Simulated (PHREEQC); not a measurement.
PHREEQC input (ion-association model, wateq4f.dat):

```
SOLUTION 1
  temp 25
  units mmol/kgw
  pH 7 charge
  Cl 30
  Mg 15
END
```

Output (species under 1e-08 mol/kgw left out):

```
Initial solution 1.

-----------------------------Solution composition------------------------------

	Elements           Molality       Moles

	Cl                3.000e-02   3.000e-02
	Mg                1.500e-02   1.500e-02

----------------------------Description of solution----------------------------

                                       pH  =   6.710      Charge balance
                                       pe  =   4.000
                        Activity of water  =   0.999
                 Ionic strength (mol/kgw)  =   4.500e-02
                       Mass of water (kg)  =   1.000e+00
                 Total alkalinity (eq/kg)  =   2.091e-18
                       Temperature (°C)  =  25.00
                  Electrical balance (eq)  =  -1.316e-18
 Percent error, 100*(Cat-|An|)/(Cat+|An|)  =  -0.00
                               Iterations  =   4
                                  Total H  = 1.110124e+02
                                  Total O  = 5.550622e+01

----------------------------Distribution of species----------------------------

                                               Log       Log       Log    mole V
   Species          Molality    Activity  Molality  Activity     Gamma  cm³/mol

   H+              2.272e-07   1.950e-07    -6.644    -6.710    -0.066      0.00
   OH-             6.268e-08   5.130e-08    -7.203    -7.290    -0.087     (0)
   H2O             5.551e+01   9.992e-01     1.744    -0.000     0.000     18.07
Cl            3.000e-02
   Cl-             3.000e-02   2.459e-02    -1.523    -1.609    -0.086     (0)
Mg            1.500e-02
   Mg+2            1.500e-02   7.451e-03    -1.824    -2.128    -0.304     (0)
   MgOH+           1.646e-07   1.386e-07    -6.784    -6.858    -0.074     (0)

------------------------------Saturation indices-------------------------------

  Phase               SI** log IAP   log K(298 K,   1 atm)

  Brucite          -5.55     11.29   16.84  Mg(OH)2
  H2(g)           -21.42    -24.57   -3.15  H2
  H2O(g)           -1.51     -0.00    1.51  H2O
  O2(g)           -40.35    -43.24   -2.89  O2

**For a gas, SI = log10(fugacity). Fugacity = pressure * phi / 1 atm.
  For ideal gases, phi = 1.
```

No solid was allowed to form. Rows of some solids may be left out of the saturation table. The pe isn't typed and stays at its default of 4, so the indices of metals, sulfur and redox gases mean little.
